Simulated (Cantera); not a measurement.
Input: 1 mol CHF3, 9.8 mol H2, at 1875 °C and 3.20 Pa.

Cantera equilibrium calculation (NASA polynomials, part measured and part estimated; ideal gas, pure solids and liquids). Candidate condensed phases: C, C6H6, C7H8, C8H18; 95 gas species. The numbers say what is thermodynamically allowed, not how fast it happens.

Base state: H 0.442, H2 0.359, HF 0.198, C2H2 (acetylene) 0.000688, F 0.000175, C3 2.57e-5, C2H 2.53e-5, C 1.85e-5 (mole fractions); condensed: C(graphite).

Problem. What changes in the equilibrium state with this change: pressure from 3.20 Pa to 460 Pa?

Solution. 
```csv
species,before,after
H2,0.359,0.700
HF,0.198,0.248
H,0.442,0.0514
C3,2.57e-5,1.78e-7
C,1.85e-5,1.29e-7
F,0.000175,1.31e-5
C2H,2.53e-5,2.94e-6
"C(graphite), mol",0.977,0.967
```

Problem. What changes in the equilibrium state with this change: pressure from 3.20 Pa to 19.0 Pa?

Solution. 
```
species            before    after
----------------  -------  -------
H2                  0.359    0.549
HF                  0.198    0.226
H                   0.442    0.224
C                 1.85e-5  3.12e-6
C3                2.57e-5  4.32e-6
C(graphite), mol    0.977    0.971
```

Problem. What changes in the equilibrium state with this change: temperature from 1875 °C to 1602 °C?

Solution. 
```json
[
 {"species": "H2", "before": "0.359", "after": "0.663"},
 {"species": "HF", "before": "0.198", "after": "0.242"},
 {"species": "H", "before": "0.442", "after": "0.0944"},
 {"species": "C3", "before": "2.57e-5", "after": "3.23e-8"},
 {"species": "C", "before": "1.85e-5", "after": "5.37e-8"},
 {"species": "C(graphite), mol", "before": "0.977", "after": "0.995"}
]
```
